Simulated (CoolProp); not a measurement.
A simple Rankine cycle with R1234ze(Z): condensing at 300.15 K, boiler at 0.702 MPa, turbine inlet 349.9 K, turbine efficiency 0.85, pump efficiency 0.7, no recuperator. Each further row changes one setting.

The numbers come from the reference Helmholtz-energy equation of state, Akasaka 2019 in CoolProp.

| case | thermal efficiency (%) | net work (kJ/kg) | heat in (kJ/kg) | turbine exit temperature (K) | volume ratio over the turbine |
|---|---|---|---|---|---|
| as stated | 9.6 | ___ | 238 | 311.3 | ___ |
| turbine inlet 369.9 K | 9.7 | ___ | 260 | 332.6 | 3.64 |
| condensing temperature 292.15 K | 11.2 | 27.8 | ___ | ___ | ___ |
| boiler pressure 0.491 MPa | ___ | 17.7 | 244 | 323.3 | 2.54 |
| turbine efficiency 0.75 | 8.5 | ___ | 238 | 314.4 | 3.75 |

Problem. Some entries are withheld; supply them.

Solution. 
- as stated, net work (kJ/kg): 22.9
- as stated, volume ratio over the turbine: 3.70
- turbine inlet 369.9 K, net work (kJ/kg): 25.1
- condensing temperature 292.15 K, heat in (kJ/kg): 248
- condensing temperature 292.15 K, turbine exit temperature (K): 304.2
- condensing temperature 292.15 K, volume ratio over the turbine: 4.85
- boiler pressure 0.491 MPa, thermal efficiency (%): 7.3
- turbine efficiency 0.75, net work (kJ/kg): 20.1
